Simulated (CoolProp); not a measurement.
A single-stage vapour-compression cycle with the fluid: evaporating at 284.15 K (dew point), condensing at 323.15 K (bubble point), superheat 10 K, subcooling 8 K, compressor efficiency 0.85, no pressure losses. The same conditions are run with several fluids, on thermodynamics alone (safety and materials aside).

Values from CoolProp's reference Helmholtz-energy equation of state of each fluid (R124: de Vries 1995; propane: Lemmon 2009; isopentane: Lemmon 2006; n-perfluoropentane: Gao 2022; isohexane: Lemmon 2006; R152A: Outcalt 1996).

| fluid | cooling COP | pressure ratio | discharge temperature (K) | refrigerating effect (kJ/kg) | volumetric capacity (kJ/m³) |
|---|---|---|---|---|---|
| R124 | 5.47 | 3.20 | 333.9 | 127 | [?] |
| propane | [?] | 2.62 | 339.7 | 292 | 3930 |
| isopentane | 5.66 | 3.78 | 328.6 | 301 | 496 |
| n-perfluoropentane | 5.26 | 4.16 | 323.1 | 71.2 | 424 |
| isohexane | [?] | 4.73 | 327.0 | 303 | 165 |
| R152A | 5.45 | 3.06 | 348.5 | 251 | 2870 |

### Question
Fill in the missing entries.

### Answer

- R124, volumetric capacity (kJ/m³): 1840
- propane, cooling COP: 5.24
- isohexane, cooling COP: 5.70

The compression ends wet for: n-perfluoropentane.
